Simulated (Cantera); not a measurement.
Charge: 1 mol CH₂F₂, 0.062 mol H₂, at 1025 K and 0.00900 Torr.

These are equilibrium values from Cantera (NASA tables, ideal gas, pure condensed phases), not measurements of a reactor. Candidate condensed phases: C, C₆H₆, C₇H₈, C₈H₁₈; 95 gas species. Equilibrium is a limit: real reactors are often held back by kinetics, nucleation or transport.

Base state: HF 0.970, H₂ 0.0301 (mole fractions); condensed: C(graphite).

What changes in the equilibrium state with this change: CH₂F₂ replaced by CHF₃?


```csv
species,before,after
HF,0.970,0.706
CF₄,<1e-9,0.294
H₂,0.0301,<1e-9
"C(graphite), mol",1.00,0.531
```
Gases not in the tables: C₂F₆ and larger saturated fluorocarbons.
